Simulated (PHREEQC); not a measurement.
PHREEQC input (ion-association model, phreeqc.dat):

```
SOLUTION 1
  temp 50
  units mmol/kgw
  pH 7 charge
  Cl 6
  Al 2
END
```

Output (species under 1e-08 mol/kgw left out):

```
Initial solution 1.

-----------------------------Solution composition------------------------------

	Elements           Molality       Moles

	Al                2.000e-03   2.000e-03
	Cl                6.000e-03   6.000e-03

----------------------------Description of solution----------------------------

                                       pH  =   3.607      Charge balance
                                       pe  =   4.000
    Specific Conductance (µS/cm,  50°C)  = 1259
                        Density (g/cm³)  =   0.98827
                               Volume (L)  =   1.01214
                        Activity of water  =   1.000
                 Ionic strength (mol/kgw)  =   1.149e-02
                       Mass of water (kg)  =   1.000e+00
                 Total alkalinity (eq/kg)  =   8.844e-15
                       Temperature (°C)  =  50.00
                  Electrical balance (eq)  =   1.178e-13
 Percent error, 100*(Cat-|An|)/(Cat+|An|)  =   0.00
                               Iterations  =  11
                                  Total H  = 1.110130e+02
                                  Total O  = 5.550649e+01

----------------------------Distribution of species----------------------------

                                               Log       Log       Log    mole V
   Species          Molality    Activity  Molality  Activity     Gamma  cm³/mol

   H+              2.731e-04   2.471e-04    -3.564    -3.607    -0.043      0.00
   H2O             5.551e+01   9.999e-01     1.744    -0.000     0.000     18.23
Al            2.000e-03
   Al+3            1.758e-03   7.158e-04    -2.755    -3.145    -0.390    -43.57
   AlOH+2          2.101e-04   1.350e-04    -3.678    -3.870    -0.192    -28.50
   Al(OH)2+        3.138e-05   2.810e-05    -4.503    -4.551    -0.048     (0)
   Al(OH)3         7.863e-08   7.884e-08    -7.104    -7.103     0.001     (0)
Cl            6.000e-03
   Cl-             6.000e-03   5.341e-03    -2.222    -2.272    -0.051     18.32

------------------------------Saturation indices-------------------------------

  Phase               SI** log IAP   log K(323 K,   1 atm)

  Al(OH)3(a)       -1.62      7.68    9.30  Al(OH)3
  Gibbsite          0.86      7.68    6.82  Al(OH)3
  H2(g)           -15.33    -18.46   -3.14  H2
  H2O(g)           -0.92     -0.00    0.92  H2O
  O2(g)           -44.98    -48.01   -3.03  O2

**For a gas, SI = log10(fugacity). Fugacity = pressure * phi / 1 atm.
  For ideal gases, phi = 1.
```

No solid was allowed to form. The solution is supersaturated, for example in Gibbsite (slow to form), so a real one may precipitate; this is no full list. Constants without temperature data keep their 25 °C values here. Rows of some solids may be left out of the saturation table. The pe isn't typed and stays at its default of 4, so the indices of metals, sulfur and redox gases mean little. The printed conductance leaves out ions that have no diffusion coefficient in the database. Solids whose constants lack an enthalpy keep their 25 °C log K in the table.
